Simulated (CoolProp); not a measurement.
A single-stage vapour-compression cycle with R1234ze(Z): evaporating at 307.15 K (dew point), condensing at 354.15 K (bubble point), superheat 5 K, subcooling 8 K, compressor efficiency 0.65, no pressure losses. Each further row changes one setting.

Model: reference Helmholtz-energy equation of state, Akasaka 2019, in CoolProp.

| case | cooling COP | pressure ratio | discharge temperature (K) | refrigerating effect (kJ/kg) | volumetric capacity (kJ/m³) |
|---|---|---|---|---|---|
| as stated | 3.61 | 3.67 | 369.9 | 152 | 1740 |
| evaporating temperature 312.15 K | 4.20 | 3.13 | ___ | 155 | 2080 |
| condensing temperature 349.15 K | 4.16 | 3.25 | 364.3 | 159 | 1830 |
| subcooling 13 K | 3.78 | 3.67 | 369.9 | 159 | 1830 |
| superheat 15 K | 3.66 | 3.67 | 380.0 | 161 | ___ |
| compressor efficiency 0.55 | ___ | 3.67 | ___ | 152 | 1740 |

Q: Complete the blanks.

A: 
- evaporating temperature 312.15 K, discharge temperature (K): 368.3
- superheat 15 K, volumetric capacity (kJ/m³): 1770
- compressor efficiency 0.55, cooling COP: 3.05
- compressor efficiency 0.55, discharge temperature (K): 376.7
